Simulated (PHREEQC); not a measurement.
0.57 g of hydrous ferric oxide (600 m²/g; 0.2 weak and 0.005 strong sites per Fe, Dzombak-Morel constants, diffuse double layer) in 1 kg of water with 0.005 mol/kgw of an inert sodium salt and 0.014 mmol/kgw CdCl2, at 25 °C; the pH is set by adding NaOH or the inert anion's acid. O2 is buffered at 0.21 atm. No CO2 enters from the air. No solid was allowed to form.

Equilibrium calculation in PHREEQC: ion-association model, wateq4f.dat.

| pH | Cd sorbed (%) | surface charge σ (C/m²) | surface potential ψ (mV) |
|---|---|---|---|
| 3 | 0.0 | 0.306 | 214 |
| 3.5 | 0.0 | 0.246 | 206 |
| 4 | 0.0 | 0.185 | 193 |
| 4.5 | 0.1 | 0.133 | 177 |
| 5 | 1.0 | 0.091 | 158 |
| 5.5 | 7.1 | 0.060 | 137 |
| 6 | 34.9 | 0.038 | 114 |
| 6.5 | 78.0 | 0.023 | 89 |
| 7.5 | 99.6 | 0.006 | 35 |
| 8 | 100.0 | 0.001 | 7 |
| 8.5 | 100.0 | -0.003 | -21 |
| 9 | 100.0 | -0.009 | -49 |
| 9.5 | 100.0 | -0.017 | -76 |
| 10 | 100.0 | -0.030 | -102 |
| 10.5 | 100.0 | -0.050 | -126 |
| 11 | 100.0 | -0.080 | -147 |

The oxide is taken as insoluble; below pH 4 it would dissolve.
